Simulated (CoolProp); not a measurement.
A single-stage vapour-compression cycle with the fluid: evaporating at 221.15 K (dew point), condensing at 287.15 K (bubble point), superheat 2 K, subcooling 0 K, compressor efficiency 0.8, no pressure losses. The same conditions are run with several fluids, on thermodynamics alone (safety and materials aside).

Model: reference Helmholtz-energy equation of state of each fluid (R1234yf: Lemmon 2022; propane: Lemmon 2009; R115: Lemmon 2016; R124: de Vries 1995; R22: Kamei 1995; CH3F (R41): Lemmon 2006), in CoolProp.

```json
[
 {"fluid": "R1234yf", "cooling COP": "1.88", "pressure ratio": "14.8", "discharge temperature (K)": "304.0", "refrigerating effect (kJ/kg)": "(withheld)", "volumetric capacity (kJ/m³)": "(withheld)"},
 {"fluid": "propane", "cooling COP": "1.99", "pressure ratio": "11.1", "discharge temperature (K)": "(withheld)", "refrigerating effect (kJ/kg)": "281", "volumetric capacity (kJ/m³)": "440"},
 {"fluid": "R115", "cooling COP": "(withheld)", "pressure ratio": "(withheld)", "discharge temperature (K)": "292.8", "refrigerating effect (kJ/kg)": "66.6", "volumetric capacity (kJ/m³)": "313"},
 {"fluid": "R124", "cooling COP": "2.00", "pressure ratio": "20.5", "discharge temperature (K)": "313.0", "refrigerating effect (kJ/kg)": "115", "volumetric capacity (kJ/m³)": "112"},
 {"fluid": "R22", "cooling COP": "2.03", "pressure ratio": "(withheld)", "discharge temperature (K)": "360.0", "refrigerating effect (kJ/kg)": "167", "volumetric capacity (kJ/m³)": "463"},
 {"fluid": "CH3F (R41)", "cooling COP": "1.77", "pressure ratio": "8.20", "discharge temperature (K)": "384.2", "refrigerating effect (kJ/kg)": "(withheld)", "volumetric capacity (kJ/m³)": "2100"}
]
```

**Question.** What belongs in the gaps?

**Answer.** 
- R1234yf, refrigerating effect (kJ/kg): 111
- R1234yf, volumetric capacity (kJ/m³): 233
- propane, discharge temperature (K): 323.1
- R115, cooling COP: 1.71
- R115, pressure ratio: 12.2
- R22, pressure ratio: 13.2
- CH3F (R41), refrigerating effect (kJ/kg): 292
